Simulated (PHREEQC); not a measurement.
H3PO4 is added in steps, without added water, to 1 kg of water holding 0.0096 mol/kgw CuSO4 and 8.7e-05 mol/kgw HNO3, at 20 °C. Oxygen is held at 0.21 atm. CO2 from the air is kept out. Precipitation was switched off in this run.

Base run: PHREEQC, ion-association model, wateq4f.dat. Each further column changes one thing. The table gives HSO4- (mol/kgw).

| H3PO4 added (mol) | base | HNO3 replaced by Pb(NO3)2 at the same molality | HNO3 from 8.7e-05 to 1.74e-05 mol/kgw | HNO3 from 8.7e-05 to 8.7e-06 mol/kgw | solids may form |
|---|---|---|---|---|---|
| 0 | 2.20e-5 | ___ | 6.39e-6 | 5.14e-6 | 2.20e-5 |
| 0.0032 | 0.000637 | ___ | 0.000624 | 0.000623 | 0.000637 |
| 0.0064 | 0.00106 | 0.00104 | 0.00105 | 0.00105 | 0.00106 |
| 0.0096 | 0.00139 | ___ | 0.00138 | 0.00138 | 0.00139 |
| 0.0128 | 0.00165 | 0.00164 | 0.00164 | 0.00164 | 0.00165 |
| 0.016 | 0.00188 | ___ | 0.00187 | 0.00187 | 0.00188 |
| 0.0192 | 0.00208 | 0.00206 | 0.00207 | 0.00207 | 0.00208 |
| 0.0224 | 0.00225 | 0.00223 | 0.00224 | 0.00224 | 0.00225 |
| 0.0256 | 0.00241 | 0.00239 | 0.00240 | 0.00240 | 0.00241 |
| 0.0288 | 0.00255 | 0.00253 | 0.00254 | 0.00254 | 0.00255 |
| 0.032 | 0.00268 | 0.00266 | 0.00267 | 0.00267 | 0.00268 |

Complete the blanks.


- 0, HNO3 replaced by Pb(NO3)2 at the same molality: 4.20e-6
- 0.0032, HNO3 replaced by Pb(NO3)2 at the same molality: 0.000618
- 0.0096, HNO3 replaced by Pb(NO3)2 at the same molality: 0.00137
- 0.016, HNO3 replaced by Pb(NO3)2 at the same molality: 0.00186

H3PO4, which wateq4f.dat lacks, is added to it with the constant of phreeqc.dat. The database has no phosphate complexes of Cu. In at least one series the solution becomes supersaturated in solids that the run did not let form, among them Brochantite, Antlerite, Anglesite. The database has no phosphate complexes of Pb, Cu. Solids allowed in the column 'solids may form': Tenorite, Brochantite, Antlerite, Cu2(OH)3NO3, Cu3(PO4)2:3H2O, Chalcanthite.
